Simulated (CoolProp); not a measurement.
A single-stage vapour-compression cycle with the fluid: evaporating at 199.15 K (dew point), condensing at 269.15 K (bubble point), superheat 8 K, subcooling 8 K, compressor efficiency 0.8, no pressure losses. The same conditions are run with several fluids, on thermodynamics alone (safety and materials aside).

Model: reference Helmholtz-energy equation of state of each fluid (nitrous oxide: Lemmon 2006; CH3F (R41): Lemmon 2006; CH2F2 (R32): Tillner-Roth 1997; R143a: Lemmon and Jacobsen 2000; CHF3 (R23): Penoncello 2003; R22: Kamei 1995), in CoolProp.

```
fluid          cooling COP  pressure ratio  discharge temperature (K)  refrigerating effect (kJ/kg)  volumetric capacity (kJ/m³)
-------------  -----------  --------------  -------------------------  ----------------------------  ---------------------------
nitrous oxide         1.57            12.6                      400.6                           249                         1490
CH3F (R41)            1.61            14.3                      410.1                             …                          935
CH2F2 (R32)           1.67            25.5                      428.0                           311                          267
R143a                    …               …                          …                           167                          193
CHF3 (R23)            1.57            14.2                      359.0                           153                         1030
R22                   1.76            27.7                      379.7                           190                            …
```

### Question
Some entries are withheld; supply them.

### Answer

- CH3F (R41), refrigerating effect (kJ/kg): 354
- R143a, cooling COP: 1.75
- R143a, pressure ratio: 23.4
- R143a, discharge temperature (K): 325.4
- R22, volumetric capacity (kJ/m³): 151
